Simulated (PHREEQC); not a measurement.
PHREEQC input (ion-association model, phreeqc.dat):

```
SOLUTION 1
  temp 25
  units mol/kgw
  pH 7 charge
  F 0.4862
  N(-3) 0.0946
  Si 0.054
  P 0.02
END
```

Output (species under 1e-12 mol/kgw left out):

```
Initial solution 1.

-----------------------------Solution composition------------------------------

	Elements           Molality       Moles

	F                 4.862e-01   4.862e-01
	N(-3)             9.460e-02   9.460e-02
	P                 2.000e-02   2.000e-02
	Si                5.400e-02   5.400e-02

----------------------------Description of solution----------------------------

                                       pH  =   1.635      Charge balance
                                       pe  =   4.000
    Specific Conductance (µS/cm,  25°C)  = 14081
                        Density (g/cm³)  =   1.00468
                               Volume (L)  =   1.00987
                        Activity of water  =   0.994
                 Ionic strength (mol/kgw)  =   1.775e-01
                       Mass of water (kg)  =   1.000e+00
                 Total alkalinity (eq/kg)  =  -4.116e-01
                       Temperature (°C)  =  25.00
                  Electrical balance (eq)  =  -9.714e-17
 Percent error, 100*(Cat-|An|)/(Cat+|An|)  =  -0.00
                               Iterations  =  15
                                  Total H  = 1.116264e+02
                                  Total O  = 5.558622e+01

----------------------------Distribution of species----------------------------

                                               Log       Log       Log    mole V
   Species          Molality    Activity  Molality  Activity     Gamma  cm³/mol

   H+              2.892e-02   2.320e-02    -1.539    -1.635    -0.096      0.00
   H2O             5.551e+01   9.939e-01     1.744    -0.003     0.000     18.07
F             4.862e-01
   HF              1.489e-01   1.551e-01    -0.827    -0.809     0.018     12.50
   SiF6-2          5.400e-02   1.676e-02    -1.268    -1.776    -0.508     44.04
   F-              6.223e-03   4.459e-03    -2.206    -2.351    -0.145     -0.95
   HF2-            3.531e-03   2.654e-03    -2.452    -2.576    -0.124     22.43
N(-3)         9.460e-02
   NH4+            9.460e-02   6.550e-02    -1.024    -1.184    -0.160     18.24
   NH3             1.545e-09   1.609e-09    -8.811    -8.793     0.018     24.42
P             2.000e-02
   H3PO4           1.424e-02   1.483e-02    -1.847    -1.829     0.018     47.41
   H2PO4-          5.763e-03   4.342e-03    -2.239    -2.362    -0.123     33.78
   HPO4-2          3.743e-08   1.162e-08    -7.427    -7.935    -0.508      8.18
Si            5.400e-02
   SiF6-2          5.400e-02   1.676e-02    -1.268    -1.776    -0.508     44.04
   H4SiO4          4.560e-12   4.750e-12   -11.341   -11.323     0.018     52.08

------------------------------Saturation indices-------------------------------

  Phase               SI** log IAP   log K(298 K,   1 atm)

  Chalcedony       -7.77    -11.32   -3.55  SiO2
  H2(g)           -11.32    -14.42   -3.10  H2
  H2O(g)           -1.51     -0.00    1.50  H2O
  NH3(g)          -10.59     -8.79    1.80  NH3
  O2(g)           -60.65    -63.55   -2.89  O2
  Quartz           -7.34    -11.32   -3.98  SiO2
  SiO2(a)          -8.61    -11.32   -2.71  SiO2

**For a gas, SI = log10(fugacity). Fugacity = pressure * phi / 1 atm.
  For ideal gases, phi = 1.
```

This is a speciation only: nothing precipitates in the calculation. SiF6-2 is the database's only silicon fluoride. Rows of some solids may be left out of the saturation table. The pe isn't typed and stays at its default of 4, so the indices of metals, sulfur and redox gases mean little. The printed conductance leaves out ions that have no diffusion coefficient in the database.
